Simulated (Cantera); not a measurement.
Input: 1 mol Si, a varied amount of HBr, held at 1225 K and 7.50 Torr.

Cantera equilibrium calculation (NASA polynomials, part measured and part estimated; ideal gas, pure solids and liquids). Candidate condensed phases: Br2, Si; 19 gas species. The numbers say what is thermodynamically allowed, not how fast it happens.

Problem. Which condensed phases are stable at each of these points (n(HBr) (mol)): 3, 4.1, 5.2, 6.3, 7.4, 8.5, 9.6, 11, 12, 13, 14, 15?

Solution. 
```json
[
 {"n(HBr) (mol)": "3", "condensed phases": "Si(s)", "Si condensed (%)": "15.1"},
 {"n(HBr) (mol)": "4.1", "condensed phases": "gas only", "Si condensed (%)": "0.0"},
 {"n(HBr) (mol)": "5.2", "condensed phases": "gas only", "Si condensed (%)": "0.0"},
 {"n(HBr) (mol)": "6.3", "condensed phases": "gas only", "Si condensed (%)": "0.0"},
 {"n(HBr) (mol)": "7.4", "condensed phases": "gas only", "Si condensed (%)": "0.0"},
 {"n(HBr) (mol)": "8.5", "condensed phases": "gas only", "Si condensed (%)": "0.0"},
 {"n(HBr) (mol)": "9.6", "condensed phases": "gas only", "Si condensed (%)": "0.0"},
 {"n(HBr) (mol)": "11", "condensed phases": "gas only", "Si condensed (%)": "0.0"},
 {"n(HBr) (mol)": "12", "condensed phases": "gas only", "Si condensed (%)": "0.0"},
 {"n(HBr) (mol)": "13", "condensed phases": "gas only", "Si condensed (%)": "0.0"},
 {"n(HBr) (mol)": "14", "condensed phases": "gas only", "Si condensed (%)": "0.0"},
 {"n(HBr) (mol)": "15", "condensed phases": "gas only", "Si condensed (%)": "0.0"}
]
```

At 3 mol HBr the condensed part is Si(s). From 4.1 mol HBr to 15 mol HBr nothing is condensed.
